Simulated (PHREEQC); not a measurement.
PHREEQC input (ion-association model, phreeqc.dat):

```
SOLUTION 1
  temp 13
  units mol/kgw
  pH 7 charge
  P 0.0011
  Na 0.00268
  S(6) 0.00079
END
```

Output (species under 1e-08 mol/kgw left out):

```
Initial solution 1.

-----------------------------Solution composition------------------------------

	Elements           Molality       Moles

	Na                2.680e-03   2.680e-03
	P                 1.100e-03   1.100e-03
	S(6)              7.900e-04   7.900e-04

----------------------------Description of solution----------------------------

                                       pH  =   5.105      Charge balance
                                       pe  =   4.000
    Specific Conductance (µS/cm,  13°C)  = 207
                        Density (g/cm³)  =   0.99958
                               Volume (L)  =   1.00066
                        Activity of water  =   1.000
                 Ionic strength (mol/kgw)  =   3.472e-03
                       Mass of water (kg)  =   1.000e+00
                 Total alkalinity (eq/kg)  =  -9.894e-20
                       Temperature (°C)  =  13.00
                  Electrical balance (eq)  =   2.772e-15
 Percent error, 100*(Cat-|An|)/(Cat+|An|)  =   0.00
                               Iterations  =   9
                                  Total H  = 1.110146e+02
                                  Total O  = 5.551378e+01

----------------------------Distribution of species----------------------------

                                               Log       Log       Log    mole V
   Species          Molality    Activity  Molality  Activity     Gamma  cm³/mol

   H+              8.314e-06   7.847e-06    -5.080    -5.105    -0.025      0.00
   H2O             5.551e+01   9.999e-01     1.744    -0.000     0.000     18.03
Na            2.680e-03
   Na+             2.672e-03   2.511e-03    -2.573    -2.600    -0.027     -2.20
   NaSO4-          7.546e-06   7.096e-06    -5.122    -5.149    -0.027     14.17
   NaHPO4-         3.934e-08   3.700e-08    -7.405    -7.432    -0.027     33.98
P             1.100e-03
   H2PO4-          1.089e-03   1.024e-03    -2.963    -2.990    -0.027     33.49
   HPO4-2          9.680e-06   7.556e-06    -5.014    -5.122    -0.108      7.07
   H3PO4           1.019e-06   1.019e-06    -5.992    -5.992     0.000     46.63
   NaHPO4-         3.934e-08   3.700e-08    -7.405    -7.432    -0.027     33.98
S(6)          7.900e-04
   SO4-2           7.821e-04   6.103e-04    -3.107    -3.214    -0.108     12.55
   NaSO4-          7.546e-06   7.096e-06    -5.122    -5.149    -0.027     14.17
   HSO4-           3.868e-07   3.632e-07    -6.413    -6.440    -0.027     39.27

------------------------------Saturation indices-------------------------------

  Phase               SI** log IAP   log K(286 K,   1 atm)

  H2(g)           -18.24    -21.31   -3.07  H2
  H2O(g)           -1.83     -0.00    1.83  H2O
  O2(g)           -51.01    -53.80   -2.79  O2

**For a gas, SI = log10(fugacity). Fugacity = pressure * phi / 1 atm.
  For ideal gases, phi = 1.
```

This is a speciation only: nothing precipitates in the calculation. Complexes and solids missing from the database can't appear. Away from 25 °C the constants follow the database's enthalpies or fits; those with neither stay at their 25 °C values. Rows of some solids may be left out of the saturation table. The pe isn't typed and stays at its default of 4, so the indices of metals, sulfur and redox gases mean little. Solids whose constants lack an enthalpy keep their 25 °C log K in the table.
